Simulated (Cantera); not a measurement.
Cantera run:

```python
import numpy as np
import cantera as ct

gas_names = """
    O2 CL2
""".split()
cond_names = """
    Mg(L) MgCL2(L) MgO(s)
""".split()


# ... load() reads the species with a 1 bar reference pressure and builds the phases ...
species = {s.name: s for s in load("nasa_gas.yaml", gas_names) + load("nasa_condensed.yaml", cond_names)}
T = 1475
g = {n: (s.thermo.h(T) - T * s.thermo.s(T)) / (ct.gas_constant * T * np.log(10)) for n, s in species.items()}
valid = cond_names  # the entries whose range holds T


def stable(la, lb):
    # potentials (over RT ln 10) of the two non-metals from log10 p(O2) and log10 p(CL2) in bar
    mu = {}
    mu["O"] = (g["O2"] + la) / 2
    mu["Cl"] = (g["CL2"] + lb) / 2
    cost = {}
    for n in valid:
        c = species[n].composition
        cost[n] = (g[n] - sum(c.get(e, 0) * m for e, m in mu.items())) / c["Mg"]
    return min(cost, key=cost.get)


results = []
for lb in [0, -1, -2, -3, -4, -5, -6, -7, -8, -9, -10, -11, -12]:
    row = [stable(la, lb) for la in [-20, -18.5, -16.9, -15.4, -13.8, -12.3, -10.8, -9.2, -7.7, -6.2, -4.6, -3.1, -1.5, 0]]
    results.append(row)
    print(f"{lb:6.1f}  " + " ".join(f"{valid.index(n):x}" for n in row))
print("key: " + ", ".join(f"{i:x} {n}" for i, n in enumerate(valid)))
```

It prints:

```
   0.0  1 1 1 1 1 1 1 1 1 1 1 1 1 2
  -1.0  1 1 1 1 1 1 1 1 1 1 1 1 2 2
  -2.0  1 1 1 1 1 1 1 1 1 1 1 2 2 2
  -3.0  1 1 1 1 1 1 1 1 1 2 2 2 2 2
  -4.0  1 1 1 1 1 1 1 1 2 2 2 2 2 2
  -5.0  1 1 1 1 1 1 1 2 2 2 2 2 2 2
  -6.0  1 1 1 1 1 2 2 2 2 2 2 2 2 2
  -7.0  1 1 1 1 2 2 2 2 2 2 2 2 2 2
  -8.0  1 1 1 2 2 2 2 2 2 2 2 2 2 2
  -9.0  1 2 2 2 2 2 2 2 2 2 2 2 2 2
 -10.0  2 2 2 2 2 2 2 2 2 2 2 2 2 2
 -11.0  2 2 2 2 2 2 2 2 2 2 2 2 2 2
 -12.0  2 2 2 2 2 2 2 2 2 2 2 2 2 2
key: 0 Mg(L), 1 MgCL2(L), 2 MgO(s)
```

Cantera with NASA thermochemical tables; ideal gases at 1 bar, condensed phases pure. Not in the tables: oxide halides.
